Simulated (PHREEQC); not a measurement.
Part of a PHREEQC output (ion-association model, wateq4f.dat) (species under 1e-09 mol/kgw left out):

```
Initial solution 1.

-----------------------------Solution composition------------------------------

	Elements           Molality       Moles

	Ag                2.400e-01   2.400e-01
	C(4)              3.885e-04   3.885e-04  Equilibrium with CO2(g)
	Mn(2)             3.400e-05   3.400e-05
	N(5)              2.400e-01   2.400e-01
	S(6)              3.400e-05   3.400e-05

----------------------------Description of solution----------------------------

                                       pH  =   4.881      Charge balance
                                       pe  =   4.000
                        Activity of water  =   0.992
                 Ionic strength (mol/kgw)  =   2.273e-01
                       Mass of water (kg)  =   1.000e+00
                 Total alkalinity (eq/kg)  =  -9.561e-16
                       Total CO2 (mol/kg)  =   3.885e-04
                       Temperature (°C)  =  20.00
                  Electrical balance (eq)  =   8.691e-16
 Percent error, 100*(Cat-|An|)/(Cat+|An|)  =   0.00
                               Iterations  =  14
                                  Total H  = 1.110125e+02
                                  Total O  = 5.622715e+01

----------------------------Distribution of species----------------------------

                                               Log       Log       Log    mole V
   Species          Molality    Activity  Molality  Activity     Gamma  cm³/mol

   H+              1.658e-05   1.317e-05    -4.780    -4.881    -0.100      0.00
   H2O             5.551e+01   9.920e-01     1.744    -0.003     0.000     18.05
Ag            2.400e-01
   Ag+             2.272e-01   1.689e-01    -0.644    -0.772    -0.129     (0)
   AgNO3           1.280e-02   1.348e-02    -1.893    -1.870     0.023     (0)
   AgSO4-          1.850e-05   1.375e-05    -4.733    -4.862    -0.129     (0)
   AgOH            1.208e-08   1.272e-08    -7.918    -7.895     0.023     (0)
C(4)          3.885e-04
   CO2             3.719e-04   3.919e-04    -3.430    -3.407     0.023     (0)
   HCO3-           1.656e-05   1.226e-05    -4.781    -4.912    -0.131     (0)
   MnHCO3+         1.565e-08   1.146e-08    -7.806    -7.941    -0.135     (0)
Mn(2)         3.400e-05
   Mn+2            3.301e-05   1.049e-05    -4.481    -4.979    -0.498     (0)
   Mn(NO3)2        9.715e-07   1.024e-06    -6.013    -5.990     0.023     (0)
   MnHCO3+         1.565e-08   1.146e-08    -7.806    -7.941    -0.135     (0)
   MnSO4           7.003e-09   7.379e-09    -8.155    -8.132     0.023     (0)
N(5)          2.400e-01
   NO3-            2.272e-01   1.557e-01    -0.644    -0.808    -0.164     (0)
   AgNO3           1.280e-02   1.348e-02    -1.893    -1.870     0.023     (0)
   Mn(NO3)2        9.715e-07   1.024e-06    -6.013    -5.990     0.023     (0)
S(6)          3.400e-05
   AgSO4-          1.850e-05   1.375e-05    -4.733    -4.862    -0.129     (0)
   SO4-2           1.549e-05   4.359e-06    -4.810    -5.361    -0.551     (0)
   MnSO4           7.003e-09   7.379e-09    -8.155    -8.132     0.023     (0)
   HSO4-           6.947e-09   5.015e-09    -8.158    -8.300    -0.142     (0)

------------------------------Saturation indices-------------------------------

  Phase               SI** log IAP   log K(293 K,   1 atm)

  Ag2CO3           -0.76    -11.95  -11.19  Ag2CO3
  Ag2O             -4.50      8.21   12.71  Ag2O
  AgMetal           9.05     -4.77  -13.83  Ag
  Birnessite      -21.07     22.54   43.60  MnO2
  CO2(g)           -2.00     -3.41   -1.41  CO2
  H2(g)           -17.76    -20.89   -3.13  H2
  H2O(g)           -1.65     -0.00    1.64  H2O
  Hausmannite     -30.20     32.09   62.29  Mn3O4
  Manganite       -11.68     13.66   25.34  MnOOH
  MnSO4           -13.20    -10.34    2.86  MnSO4
  Nsutite         -20.03     22.54   42.56  MnO2
  O2(g)           -49.40    -52.25   -2.85  O2
  Pyrochroite     -10.43      4.77   15.20  Mn(OH)2
  Pyrolusite      -19.66     22.54   42.19  MnO2
  Rhodochrosite    -4.27    -15.39  -11.11  MnCO3
  Rhodochrosite(d)  -5.00    -15.39  -10.39  MnCO3

**For a gas, SI = log10(fugacity). Fugacity = pressure * phi / 1 atm.
  For ideal gases, phi = 1.
```

Task: What share of the S does its main species hold, and what mean charge does dissolved S carry?

Result: AgSO4- holds 54 % of the S; over all its species the charge per S is -1.46.

No solid was allowed to form. Complexes and solids missing from the database can't appear. Rows of some solids may be left out of the saturation table. The pe isn't typed and stays at its default of 4, so the indices of metals, sulfur and redox gases mean little.
